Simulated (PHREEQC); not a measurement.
Part of a PHREEQC output (ion-association model, wateq4f.dat) (species under 1e-09 mol/kgw left out):

```
Initial solution 1.

-----------------------------Solution composition------------------------------

	Elements           Molality       Moles

	Cl                3.000e-01   3.000e-01
	Cu(2)             1.500e-04   1.500e-04
	Na                8.600e-03   8.600e-03
	S(6)              4.450e-03   4.450e-03

----------------------------Description of solution----------------------------

                                       pH  =   0.636      Charge balance
                                       pe  =   4.000
                        Activity of water  =   0.990
                 Ionic strength (mol/kgw)  =   3.055e-01
                       Mass of water (kg)  =   1.000e+00
                 Total alkalinity (eq/kg)  =  -3.000e-01
                       Temperature (°C)  =  25.00
                  Electrical balance (eq)  =   7.639e-13
 Percent error, 100*(Cat-|An|)/(Cat+|An|)  =   0.00
                               Iterations  =   9
                                  Total H  = 1.113124e+02
                                  Total O  = 5.552402e+01

----------------------------Distribution of species----------------------------

                                               Log       Log       Log    mole V
   Species          Molality    Activity  Molality  Activity     Gamma  cm³/mol

   H+              2.960e-01   2.314e-01    -0.529    -0.636    -0.107      0.00
   H2O             5.551e+01   9.896e-01     1.744    -0.005     0.000     18.07
Cl            3.000e-01
   Cl-             3.000e-01   2.038e-01    -0.523    -0.691    -0.168     (0)
   CuCl+           2.760e-05   1.895e-05    -4.559    -4.722    -0.163     (0)
   CuCl2           1.933e-06   2.074e-06    -5.714    -5.683     0.031     (0)
   CuCl3-          2.185e-09   1.500e-09    -8.661    -8.824    -0.163     (0)
Cu(2)         1.500e-04
   Cu+2            1.197e-04   3.453e-05    -3.922    -4.462    -0.540     (0)
   CuCl+           2.760e-05   1.895e-05    -4.559    -4.722    -0.163     (0)
   CuCl2           1.933e-06   2.074e-06    -5.714    -5.683     0.031     (0)
   CuSO4           8.075e-07   8.664e-07    -6.093    -6.062     0.031     (0)
   CuCl3-          2.185e-09   1.500e-09    -8.661    -8.824    -0.163     (0)
Na            8.600e-03
   Na+             8.595e-03   6.221e-03    -2.066    -2.206    -0.140     (0)
   NaSO4-          5.317e-06   3.831e-06    -5.274    -5.417    -0.142     (0)
S(6)          4.450e-03
   HSO4-           3.951e-03   2.764e-03    -2.403    -2.558    -0.155     (0)
   SO4-2           4.929e-04   1.229e-04    -3.307    -3.911    -0.603     (0)
   NaSO4-          5.317e-06   3.831e-06    -5.274    -5.417    -0.142     (0)
   CuSO4           8.075e-07   8.664e-07    -6.093    -6.062     0.031     (0)

------------------------------Saturation indices-------------------------------

  Phase               SI** log IAP   log K(298 K,   1 atm)

  Antlerite       -23.06    -14.77    8.29  Cu3(OH)4SO4
  Atacamite       -15.06     -7.72    7.34  Cu2(OH)3Cl
  Brochantite     -33.31    -17.97   15.34  Cu4(OH)6SO4
  Chalcanthite     -5.75     -8.39   -2.64  CuSO4:5H2O
  Cu(OH)2         -11.84     -3.20    8.64  Cu(OH)2
  CuOCuSO4        -23.10    -11.57   11.53  CuO:CuSO4
  CuSO4           -11.38     -8.37    3.01  CuSO4
  H2(g)            -9.27    -12.42   -3.15  H2
  H2O(g)           -1.51     -0.00    1.51  H2O
  Halite           -4.48     -2.90    1.58  NaCl
  Langite         -34.77    -17.98   16.79  Cu4(OH)6SO4:H2O
  Melanothallite   -9.57     -5.84    3.73  CuCl2
  Mirabilite       -7.25     -8.37   -1.11  Na2SO4:10H2O
  O2(g)           -64.65    -67.55   -2.89  O2
  Tenorite        -10.81     -3.19    7.62  CuO
  Thenardite       -8.14     -8.32   -0.18  Na2SO4

**For a gas, SI = log10(fugacity). Fugacity = pressure * phi / 1 atm.
  For ideal gases, phi = 1.
```

**Question.** What share of the S does its main species hold, and what mean charge does dissolved S carry?

**Answer.** HSO4- holds 89 % of the S; over all its species the charge per S is -1.11.

No solid was allowed to form. Rows of some solids may be left out of the saturation table. The pe isn't typed and stays at its default of 4, so the indices of metals, sulfur and redox gases mean little.
